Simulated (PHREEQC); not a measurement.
PHREEQC input (ion-association model, phreeqc.dat):

```
SOLUTION 1
  temp 20
  pressure 500
  units mmol/kgw
  pH 7 charge
  P 1.77
  K 2.24
  Cl 0.26
  Na 0.26
END
```

Output:

```
Initial solution 1.

-----------------------------Solution composition------------------------------

	Elements           Molality       Moles

	Cl                2.600e-04   2.600e-04
	K                 2.240e-03   2.240e-03
	Na                2.600e-04   2.600e-04
	P                 1.770e-03   1.770e-03

----------------------------Description of solution----------------------------

                                       pH  =   6.485      Charge balance
                                       pe  =   4.000
    Specific Conductance (µS/cm,  20°C)  = 246
                        Density (g/cm³)  =   1.02045
                               Volume (L)  =   0.98023
                        Activity of water  =   1.000
                 Ionic strength (mol/kgw)  =   2.968e-03
                       Mass of water (kg)  =   1.000e+00
                 Total alkalinity (eq/kg)  =   4.700e-04
                       Temperature (°C)  =  20.00
                           Pressure (atm)  = 500.00
                  Electrical balance (eq)  =   2.142e-17
 Percent error, 100*(Cat-|An|)/(Cat+|An|)  =   0.00
                               Iterations  =   9
                                  Total H  = 1.110155e+02
                                  Total O  = 5.551330e+01

----------------------------Distribution of species----------------------------

                                               Log       Log       Log    mole V
   Species          Molality    Activity  Molality  Activity     Gamma  cm³/mol

   H+              3.455e-07   3.275e-07    -6.462    -6.485    -0.023      0.00
   OH-             3.336e-08   3.147e-08    -7.477    -7.502    -0.025     -2.07
   H2O             5.551e+01   9.999e-01     1.744    -0.000     0.000     17.66
Cl            2.600e-04
   Cl-             2.600e-04   2.453e-04    -3.585    -3.610    -0.025     18.27
H(0)          8.855e-25
   H2              4.428e-25   4.431e-25   -24.354   -24.354     0.000     28.41
K             2.240e-03
   K+              2.239e-03   2.112e-03    -2.650    -2.675    -0.025     10.35
   KHPO4-          1.102e-06   1.041e-06    -5.958    -5.982    -0.025     37.82
Na            2.600e-04
   Na+             2.599e-04   2.454e-04    -3.585    -3.610    -0.025     -0.33
   NaHPO4-         1.132e-07   1.070e-07    -6.946    -6.971    -0.025     33.09
   NaOH            7.344e-22   7.349e-22   -21.134   -21.134     0.000     (0)
O(0)          0.000e+00
   O2              0.000e+00   0.000e+00   -45.773   -45.773     0.000     29.44
P             1.770e-03
   H2PO4-          1.300e-03   1.228e-03    -2.886    -2.911    -0.025     32.82
   HPO4-2          4.691e-04   3.736e-04    -3.329    -3.428    -0.099      8.65
   KHPO4-          1.102e-06   1.041e-06    -5.958    -5.982    -0.025     37.82
   NaHPO4-         1.132e-07   1.070e-07    -6.946    -6.971    -0.025     33.09
   H3PO4           4.309e-08   4.312e-08    -7.366    -7.365     0.000     45.19
   PO4-3           1.355e-09   8.049e-10    -8.868    -9.094    -0.226    -17.84

------------------------------Saturation indices-------------------------------

  Phase               SI** log IAP   log K(293 K, 500 atm)

  H2(g)           -21.01    -24.35   -3.34  H2
  H2O(g)           -1.47     -0.00    1.47  H2O
  Halite           -8.87     -7.22    1.65  NaCl
  O2(g)           -42.65    -45.77   -3.12  O2
  Sylvite          -7.24     -6.29    0.95  KCl

**For a gas, SI = log10(fugacity). Fugacity = pressure * phi / 1 atm.
  For ideal gases, phi = 1.
```

Precipitation was switched off in this run. Under pressure, the constants of complexes without a molar volume in the database are unreliable. Rows of some solids may be left out of the saturation table. The pe isn't typed and stays at its default of 4, so the indices of metals, sulfur and redox gases mean little. Solids without a molar volume get a wrong pressure term in the table.
